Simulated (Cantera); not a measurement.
Input (Python, Cantera) and output of one run.

```python
import numpy as np
import cantera as ct

gas_names = """
    C CF CF2 CF3 CF4 CH CHF3 CH2 CH2F2 CH3 CH3F CH4 C2 C2F2 C2F4 C2H C2HF C2H2,acetylene C2H2,vinylidene
    C2H3,vinyl C2H4 C2H5 C2H6 C3 C3H3,propargyl C3H4,allene C3H4,propyne C3H4,cyclo- C3H5,allyl
    C3H6,propylene C3H6,cyclo- C3H7,n-propyl C3H7,i-propyl C3H8 C4 C4H2 C4H4,1,3-cyclo- C4H6,butadiene
    C4H6,2-butyne C4H6,cyclo- C4H8,1-butene C4H8,cis2-buten C4H8,tr2-butene C4H8,isobutene C4H8,cyclo-
    C4H9,n-butyl C4H9,i-butyl C4H9,s-butyl C4H9,t-butyl C4H10,isobutane C4H10,n-butane C5 C5H6,1,3cyclo-
    C5H8,cyclo- C5H10,1-pentene C5H10,cyclo- C5H11,pentyl C5H11,t-pentyl C5H12,n-pentane C5H12,i-pentane
    CH3C(CH3)2CH3 C6H2 C6H5,phenyl C6H6 C6H10,cyclo- C6H12,1-hexene C6H12,cyclo- C6H13,n-hexyl
    C7H7,benzyl C7H8 C7H14,1-heptene C7H15,n-heptyl C7H16,n-heptane C8H8,styrene C8H10,ethylbenz
    C8H16,1-octene C8H17,n-octyl C8H18,isooctane C8H18,n-octane C9H19,n-nonyl C10H8,naphthale
    C10H21,n-decyl C12H9,o-bipheny C12H10,bipheny F F2 H HF H2 H2F2 H3F3 H4F4 H5F5 H6F6 H7F7 Si SiC SiC2
    SiC4H12 SiF SiF2 SiF3 SiF4 SiH SiHF3 SiH2 SiH2F2 SiH3 SiH3F SiH4 Si2 Si2C Si3
""".split()
cond_names = """
    C(gr) C6H6(L) C7H8(L) C8H18(L),n-octa Si(cr) Si(L) SiC(b)
""".split()


def load(file, names, dense=False):
    # The tables refer to 1 bar. Condensed volumes are neglected.
    table = {s.name: s for s in ct.Species.list_from_file(file)}
    out = []
    for n in names:
        d = dict(table[n].input_data)
        d["thermo"] = dict(d["thermo"], **{"reference-pressure": 1e5})
        if dense:
            d["equation-of-state"] = {"model": "constant-volume", "density": "1e6 g/cm^3"}
        out.append(ct.Species.from_dict(d))
    return out


gas = ct.Solution(thermo="ideal-gas", species=load("nasa_gas.yaml", gas_names))
cond = {s.name: ct.Solution(thermo="fixed-stoichiometry", species=[s], name=s.name)
        for s in load("nasa_condensed.yaml", cond_names, dense=True)}
atoms = {
    'CHF3': {'C': 1, 'H': 1, 'F': 3},
    'Si': {'Si': 1},
}
top_T = {'C(gr)': 4500, 'SiC(b)': 3050}  # K; cautious upper limits of use, not melting points


def equilibrate(T, P, feed):
    n = {}
    for name, mol in feed.items():
        for a, k in atoms[name].items():
            n[a] = n.get(a, 0.0) + k * mol
    gas.TPX = T, P, n
    mass = sum(n.values()) * gas.mean_molecular_weight
    gas.equilibrate("TP")
    valid = [c for c in cond.values() if c.min_temp <= T <= top_T.get(c.name, c.max_temp)]
    mix = ct.Mixture([(gas, mass / gas.mean_molecular_weight)] + [(c, 0.0) for c in valid])
    mix.T, mix.P = T, P
    mix.equilibrate("TP", solver="vcs", rtol=1e-11, max_steps=5000)
    return mix


results = []
feed = {'CHF3': 1, 'Si': 0.029}  # mol
T = 1050  # K
P = 100000  # Pa
mix = equilibrate(T, P, feed)
results.append((T, P, feed, dict(zip(mix.species_names, mix.species_moles))))
x = sorted(zip(gas.X, gas.species_names), reverse=True)
print(f"T = {T:g} K  P = {P:g} Pa  gas = {mix.phase_moles(0):.4g} mol")
print("   x: " + "  ".join(f"{s} {v:.3e}" for v, s in x if v > 0.001))
print("   condensed (mol): " + ("  ".join(f"{mix.phase(i).name} {mix.phase_moles(i):.4g}"
      for i in range(1, mix.n_phases) if mix.phase_moles(i) > 1e-12) or "none"))
```

Output:

```
T = 1050 K  P = 100000 Pa  gas = 1.5 mol
   x: HF 6.666e-01  CF4 3.140e-01  SiF4 1.933e-02
   condensed (mol): C(gr) 0.529
```

Equilibrium computed with Cantera from the NASA thermochemical tables; the gas is ideal and each condensed phase is pure. Gases not in the tables: C2F6 and larger saturated fluorocarbons.
